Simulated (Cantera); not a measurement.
Input (Python, Cantera) and output of one run.

```python
import numpy as np
import cantera as ct

gas_names = [...]  # 123 gases of nasa_gas.yaml made of C, H, O, Si
cond_names = """
    C(gr) C6H6(L) C7H8(L) C8H18(L),n-octa H2O(s) H2O(L) Si(cr) Si(L) SiC(b) SiO2(Lqz) SiO2(hqz) SiO2(L)
""".split()


# ... load() reads the species with a 1 bar reference pressure and builds the phases ...
atoms = {
    'SiO2': {'Si': 1, 'O': 2},
    'C': {'C': 1},
    'H2': {'H': 2},
}
top_T = {'C(gr)': 4500, 'SiC(b)': 3050}  # K; cautious upper limits of use, not melting points


# ... equilibrate(T, P, feed) seeds the gas with the atoms and calls Mixture.equilibrate('TP', solver="vcs", rtol=1e-11, max_steps=5000) ...
results = []
P = 100000  # Pa
for T in [1598, 1648, 1698, 1748, 1798, 1848, 1898, 1948, 1998, 2048, 2098]:
    for m in [0.021, 0.036, 0.061, 0.11, 0.18, 0.31, 0.54, 0.92]:
        feed = {'SiO2': 1, 'C': m, 'H2': 0.023}  # mol
        mix = equilibrate(T, P, feed)
        results.append((T, P, feed, dict(zip(mix.species_names, mix.species_moles))))

for T, P, feed, n in results:
    print(f"{T:7g} {feed['C']:10.4g}  " + (" + ".join(c for c in cond_names if n.get(c, 0) > 1e-12) or "gas only"))
```

Output:

```
   1598      0.021  C(gr) + SiC(b) + SiO2(hqz)
   1598      0.036  C(gr) + SiC(b) + SiO2(hqz)
   1598      0.061  C(gr) + SiC(b) + SiO2(hqz)
   1598       0.11  C(gr) + SiC(b) + SiO2(hqz)
   1598       0.18  C(gr) + SiC(b) + SiO2(hqz)
   1598       0.31  C(gr) + SiC(b) + SiO2(hqz)
   1598       0.54  C(gr) + SiC(b) + SiO2(hqz)
   1598       0.92  C(gr) + SiC(b) + SiO2(hqz)
   1648      0.021  C(gr) + SiC(b) + SiO2(hqz)
   1648      0.036  C(gr) + SiC(b) + SiO2(hqz)
   1648      0.061  C(gr) + SiC(b) + SiO2(hqz)
   1648       0.11  C(gr) + SiC(b) + SiO2(hqz)
   1648       0.18  C(gr) + SiC(b) + SiO2(hqz)
   1648       0.31  C(gr) + SiC(b) + SiO2(hqz)
   1648       0.54  C(gr) + SiC(b) + SiO2(hqz)
   1648       0.92  C(gr) + SiC(b) + SiO2(hqz)
   1698      0.021  C(gr) + SiC(b) + SiO2(L)
   1698      0.036  C(gr) + SiC(b) + SiO2(L)
   1698      0.061  C(gr) + SiC(b) + SiO2(L)
   1698       0.11  C(gr) + SiC(b) + SiO2(L)
   1698       0.18  C(gr) + SiC(b) + SiO2(L)
   1698       0.31  C(gr) + SiC(b) + SiO2(L)
   1698       0.54  C(gr) + SiC(b) + SiO2(L)
   1698       0.92  C(gr) + SiC(b) + SiO2(L)
   1748      0.021  SiC(b) + SiO2(L)
   1748      0.036  SiC(b) + SiO2(L)
   1748      0.061  SiC(b) + SiO2(L)
   1748       0.11  C(gr) + SiC(b) + SiO2(L)
   1748       0.18  C(gr) + SiC(b) + SiO2(L)
   1748       0.31  C(gr) + SiC(b) + SiO2(L)
   1748       0.54  C(gr) + SiC(b) + SiO2(L)
   1748       0.92  C(gr) + SiC(b) + SiO2(L)
   1798      0.021  SiC(b) + SiO2(L)
   1798      0.036  SiC(b) + SiO2(L)
   1798      0.061  SiC(b) + SiO2(L)
   1798       0.11  SiC(b) + SiO2(L)
   1798       0.18  SiC(b) + SiO2(L)
   1798       0.31  SiC(b) + SiO2(L)
   1798       0.54  SiC(b) + SiO2(L)
   1798       0.92  SiC(b) + SiO2(L)
   1848      0.021  SiC(b) + SiO2(L)
   1848      0.036  SiC(b) + SiO2(L)
   1848      0.061  SiC(b) + SiO2(L)
   1848       0.11  SiC(b) + SiO2(L)
   1848       0.18  SiC(b) + SiO2(L)
   1848       0.31  SiC(b) + SiO2(L)
   1848       0.54  SiC(b) + SiO2(L)
   1848       0.92  SiC(b) + SiO2(L)
   1898      0.021  SiC(b) + SiO2(L)
   1898      0.036  SiC(b) + SiO2(L)
   1898      0.061  SiC(b) + SiO2(L)
   1898       0.11  SiC(b) + SiO2(L)
   1898       0.18  SiC(b) + SiO2(L)
   1898       0.31  SiC(b) + SiO2(L)
   1898       0.54  SiC(b) + SiO2(L)
   1898       0.92  SiC(b) + SiO2(L)
   1948      0.021  SiC(b) + SiO2(L)
   1948      0.036  SiC(b) + SiO2(L)
   1948      0.061  SiC(b) + SiO2(L)
   1948       0.11  SiC(b) + SiO2(L)
   1948       0.18  SiC(b) + SiO2(L)
   1948       0.31  SiC(b) + SiO2(L)
   1948       0.54  SiC(b) + SiO2(L)
   1948       0.92  SiC(b) + SiO2(L)
   1998      0.021  SiC(b) + SiO2(L)
   1998      0.036  SiC(b) + SiO2(L)
   1998      0.061  SiC(b) + SiO2(L)
   1998       0.11  SiC(b) + SiO2(L)
   1998       0.18  SiC(b) + SiO2(L)
   1998       0.31  SiC(b) + SiO2(L)
   1998       0.54  SiC(b) + SiO2(L)
   1998       0.92  SiC(b) + SiO2(L)
   2048      0.021  SiO2(L)
   2048      0.036  SiO2(L)
   2048      0.061  SiC(b) + SiO2(L)
   2048       0.11  SiC(b) + SiO2(L)
   2048       0.18  SiC(b) + SiO2(L)
   2048       0.31  SiC(b) + SiO2(L)
   2048       0.54  SiC(b) + SiO2(L)
   2048       0.92  SiC(b) + SiO2(L)
   2098      0.021  SiO2(L)
   2098      0.036  SiO2(L)
   2098      0.061  SiO2(L)
   2098       0.11  SiO2(L)
   2098       0.18  SiO2(L)
   2098       0.31  SiO2(L)
   2098       0.54  SiO2(L)
   2098       0.92  SiO2(L)
```

Equilibrium computed with Cantera from the NASA thermochemical tables; the gas is ideal and each condensed phase is pure. Mutual solubility and eutectic melting of coexisting phases are not modelled. The tables hold silica as quartz up to 1696 K and as liquid above; real silica turns to tridymite and cristobalite and melts near 1996 K.
